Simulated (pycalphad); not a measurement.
An equivalent pycalphad script:

```python
from pycalphad import Database, equilibrium, calculate, variables as v
import numpy as np
db = Database('COST507.tdb')
comps = ['B', 'N', 'VA']
phases = ['BETA_RHOMBO_B', 'BN_HP4', 'GAS', 'LIQUID']
eq = equilibrium(db, comps, phases, {v.X('N'): 0.1082, v.T: np.arange(3250, 499, -50), v.P: 101325, v.N: 1}, output=['HM', 'SM'])
```

Computed with pycalphad from the COST 507 light-alloy database (1999), at 1 atm. These are 1990s assessments: newer ones move some temperatures and phases. Phase fractions are per mole of atoms. Diffusion is slow at the low end, where real alloys seldom reach equilibrium.

Results at three of the temperatures:

```
T = 2350.00 K, P = 101325 Pa, N = 1 mol of atoms
G = -96897 J/mol, H = 62706 J/mol, S = 67.92 J/(mol K)  (SER reference)
chemical potentials (J/mol): B -71703, N -304553
phase             fraction       x(B)       x(N)
LIQUID              0.7836     1.0000   9.83e-06
BN_HP4              0.2164     0.5000     0.5000
```

```
T = 1000.00 K, P = 101325 Pa, N = 1 mol of atoms
G = -41526 J/mol, H = -13204 J/mol, S = 28.32 J/(mol K)  (SER reference)
chemical potentials (J/mol): B -14702, N -262614
phase             fraction       x(B)       x(N)
BETA_RHOMBO_B       0.7836     1.0000       none
BN_HP4              0.2164     0.5000     0.5000
```

```
T = 950.00 K, P = 101325 Pa, N = 1 mol of atoms
G = -40140 J/mol, H = -14395 J/mol, S = 27.10 J/(mol K)  (SER reference)
chemical potentials (J/mol): B -13284, N -261497
phase             fraction       x(B)       x(N)
BETA_RHOMBO_B       0.7836     1.0000       none
BN_HP4              0.2164     0.5000     0.5000
```

Changes of the phase set, refined by bisection:

```json
[
 {"T (K)": "2669.8", "phases above": "GAS + LIQUID", "phases below": "BN_HP4 + LIQUID"},
 {"T (K)": "2348.0", "phases above": "BN_HP4 + LIQUID", "phases below": "BETA_RHOMBO_B + BN_HP4"}
]
```

Database names, with the compositions (at.%) that they take in these runs: BN_HP4: B 50 N 50. BETA_RHOMBO_B is β-boron. An entry "none" or "no" means that the model of the phase leaves that element out.
